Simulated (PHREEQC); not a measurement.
A solution holds 0.84 mmol/kgw H3AsO4, 11 mmol/kgw NaHCO3 and 0.1 mmol/kgw CuSO4, at 25 °C. Closed to the air; pH follows from the charge balance.

Equilibrium calculation in PHREEQC: ion-association model, wateq4f.dat.

Task: The ionic strength comes out as 0.0115 mol/kgw. What activity coefficients do Na+, Cu+2, NaCO3-, SO4-2, HCO3- get?

Result: Na+ 0.90, Cu+2 0.66, NaCO3- 0.90, SO4-2 0.65, HCO3- 0.90.

No solid was allowed to form. The solution is supersaturated, for example in Malachite, Cu3(AsO4)2:6w, so a real one may precipitate; this is no full list. The database has no arsenate complexes of Cu.
